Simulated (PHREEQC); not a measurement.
0.1 mol of Chalcedony (SiO2) is brought to equilibrium with 1 kg of water holding 5.2 mmol/kgw MgCl2, at 25 °C under several pressures of CO2. Oxygen is held at 0.21 atm. The run lets Chalcedony precipitate or redissolve, and no other solid.

All values are PHREEQC results (ion-association model, phreeqc.dat), not measurements.

| log pCO2 (atm) | pH | dissolved Si (mol/kgw) | CO2 (mol/kgw) |
|---|---|---|---|
| -5 | 6.33 | 0.000280 | 3.39e-7 |
| -4.5 | 6.12 | 0.000280 | 1.07e-6 |
| -4 | 5.89 | 0.000280 | 3.39e-6 |
| -3.5 | 5.65 | 0.000280 | 1.07e-5 |
| -3 | 5.40 | 0.000280 | 3.39e-5 |
| -2.5 | 5.15 | 0.000280 | 0.000107 |
| -2 | 4.90 | 0.000280 | 0.000339 |
| -1.5 | 4.65 | 0.000280 | 0.00107 |
| -1 | 4.40 | 0.000280 | 0.00339 |
| -0.5 | 4.15 | 0.000280 | 0.0107 |
| 0 | 3.90 | 0.000279 | 0.0337 |

Complexes and solids missing from the database can't appear.
